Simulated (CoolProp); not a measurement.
A single-stage vapour-compression cycle with the fluid: evaporating at 210.15 K (dew point), condensing at 247.15 K (bubble point), superheat 2 K, subcooling 2 K, compressor efficiency 0.7, no pressure losses. The same conditions are run with several fluids, on thermodynamics alone (safety and materials aside).

Model: reference Helmholtz-energy equation of state of each fluid (CHF3 (R23): Penoncello 2003; ethane: Bücker 2006; propylene: Lemmon 2013; CH2F2 (R32): Tillner-Roth 1997; R1123: Akasaka 2020; nitrous oxide: Lemmon 2006), in CoolProp.

| fluid | cooling COP | pressure ratio | discharge temperature (K) | refrigerating effect (kJ/kg) | volumetric capacity (kJ/m³) |
|---|---|---|---|---|---|
| CHF3 (R23) | ___ | 4.24 | 298.9 | ___ | 2070 |
| ethane | 3.30 | 3.57 | 289.6 | 360 | 2230 |
| propylene | 3.50 | 5.18 | ___ | 381 | 440 |
| CH2F2 (R32) | 3.37 | 5.87 | 339.4 | 339 | ___ |
| R1123 | 3.42 | 5.03 | 287.8 | 182 | ___ |
| nitrous oxide | ___ | 3.97 | ___ | ___ | 2830 |

Complete the blanks.


- CHF3 (R23), cooling COP: 3.27
- CHF3 (R23), refrigerating effect (kJ/kg): 177
- propylene, discharge temperature (K): 294.4
- CH2F2 (R32), volumetric capacity (kJ/m³): 564
- R1123, volumetric capacity (kJ/m³): 810
- nitrous oxide, cooling COP: 3.26
- nitrous oxide, discharge temperature (K): 320.4
- nitrous oxide, refrigerating effect (kJ/kg): 281
